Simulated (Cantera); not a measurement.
An isothermal, constant-pressure homogeneous reactor starts with 2.13 % C₂H₆, 0.969 % O₂, 96.9 % N₂, equivalence ratio 7.7, at 1023 K and 0.640 bar.

Model: GRI-Mech 3.0 (53 species, 325 reactions), integrated in Cantera. GRI-Mech 3.0 stops at C3 and has no aromatics, soot or wall deposition, so with more carbon than oxygen in the feed, carbon stays in small species such as C2H2 where larger ones or solid carbon would form.

Q: Predict: x(C₂H₆) at 1.00 s; x(O₂) at 1.00 s; x(CO₂) at 1.00 s; x(H₂O₂) at 1.00 s; x(CO) at 1.00 s.

A: 
```json
{
  "x(C₂H₆) at 1.00 s": "0.00174 (gas-phase equilibrium 4.40e-6)",
  "x(O₂) at 1.00 s": "5.20e-5 (gas-phase equilibrium <1e-12)",
  "x(CO₂) at 1.00 s": "0.000128 (gas-phase equilibrium 7.53e-8)",
  "x(H₂O₂) at 1.00 s": "2.00e-8 (gas-phase equilibrium <1e-12)",
  "x(CO) at 1.00 s": "0.00719 (gas-phase equilibrium 0.0188)"
}
```
